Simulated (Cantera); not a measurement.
Input (Python, Cantera) and output of one run.

```python
import numpy as np
import cantera as ct

gas_names = """
    ZrO2 N NO2 NO
""".split()
cond_names = """
    Zr(a) Zr(b) Zr(L)
""".split()


# ... load() reads the species with a 1 bar reference pressure and builds the phases ...
species = {s.name: s for s in load("nasa_gas.yaml", gas_names) + load("nasa_condensed.yaml", cond_names)}
# Each term lists the table entries of one substance; the one whose range holds T is used.
reactions = {
    'ZrO2(g) + N(g) = Zr + NO2(g)':
        [(-1, ['ZrO2']), (-1, ['N']), (1, ['Zr(a)', 'Zr(b)', 'Zr(L)']), (1, ['NO2'])],
    '2 N(g) + ZrO2(g) = Zr + 2 NO(g)':
        [(-2, ['N']), (-1, ['ZrO2']), (1, ['Zr(a)', 'Zr(b)', 'Zr(L)']), (2, ['NO'])],
}


def pick(names, T):
    return next(species[n] for n in names if species[n].thermo.min_temp <= T <= species[n].thermo.max_temp)


results = []
for label, terms in reactions.items():
    print(label)
    print("     T/K   dH/kJ  dS/(J/K)   dG/kJ   log10 K")
    for T in [2223, 2273, 2323, 2373, 2423, 2473, 2523, 2573, 2623]:
        used = [(nu, pick(names, T)) for nu, names in terms]
        dH = sum(nu * s.thermo.h(T) for nu, s in used) / 1e6
        dS = sum(nu * s.thermo.s(T) for nu, s in used) / 1e3
        dG = dH - T * dS / 1e3
        logK = -dG * 1e6 / (ct.gas_constant * T * np.log(10))
        results.append((label, T, dH, dS, dG, logK, [s.name for _, s in used]))
        print(f"{T:8g} {dH:8.1f} {dS:8.1f} {dG:8.1f} {logK:8.2f}")
```

Output:

```
ZrO2(g) + N(g) = Zr + NO2(g)
     T/K   dH/kJ  dS/(J/K)   dG/kJ   log10 K
    2223   -114.0   -127.5    169.5    -3.98
    2273   -112.8   -127.0    175.8    -4.04
    2323   -111.7   -126.5    182.2    -4.10
    2373   -110.6   -126.0    188.5    -4.15
    2423   -109.5   -125.6    194.8    -4.20
    2473   -108.3   -125.1    201.0    -4.25
    2523   -107.2   -124.6    207.3    -4.29
    2573   -106.0   -124.2    213.5    -4.33
    2623   -104.9   -123.7    219.7    -4.38
2 N(g) + ZrO2(g) = Zr + 2 NO(g)
     T/K   dH/kJ  dS/(J/K)   dG/kJ   log10 K
    2223   -448.0   -108.0   -207.9     4.89
    2273   -447.2   -107.6   -202.5     4.65
    2323   -446.4   -107.3   -197.2     4.43
    2373   -445.5   -106.9   -191.8     4.22
    2423   -444.7   -106.6   -186.5     4.02
    2473   -443.8   -106.2   -181.2     3.83
    2523   -443.0   -105.9   -175.9     3.64
    2573   -442.2   -105.5   -170.6     3.46
    2623   -441.3   -105.2   -165.3     3.29
```

Source: NASA polynomial tables (part measured, part estimated), evaluated in Cantera. Condensed species are held in their standard states even where they would react or evaporate.
